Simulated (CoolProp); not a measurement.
A single-stage vapour-compression cycle with the fluid: evaporating at 205.15 K (dew point), condensing at 258.15 K (bubble point), superheat 8 K, subcooling 8 K, compressor efficiency 0.9, no pressure losses. The same conditions are run with several fluids, on thermodynamics alone (safety and materials aside).

Computed with CoolProp (reference Helmholtz-energy equation of state of each fluid (R13: Platzer 1990; propane: Lemmon 2009; carbonyl sulfide: Lemmon 2006; C3F8 (R218): Lemmon 2006; R1234yf: Lemmon 2022; R125: Lemmon 2005)). The equations of Platzer and Polt are older, rougher fits.

**Question.** Rank R13, propane, carbonyl sulfide, C3F8 (R218), R1234yf, R125 by cooling COP, highest first.

**Answer.** propane (2.98), R1234yf (2.96), R125 (2.90), carbonyl sulfide (2.85), C3F8 (R218) (2.77), R13 (2.74)

| fluid | pressure ratio | discharge temperature (K) | refrigerating effect (kJ/kg) | volumetric capacity (kJ/m³) |
|---|---|---|---|---|
| R13 | 6.70 | 291.7 | 103 | 1270 |
| propane | 10.6 | 299.2 | 361 | 250 |
| carbonyl sulfide | 9.91 | 357.9 | 272 | 381 |
| C3F8 (R218) | 13.0 | 259.6 | 77.8 | 159 |
| R1234yf | 14.4 | 282.2 | 152 | 126 |
| R125 | 11.9 | 282.8 | 129 | 303 |
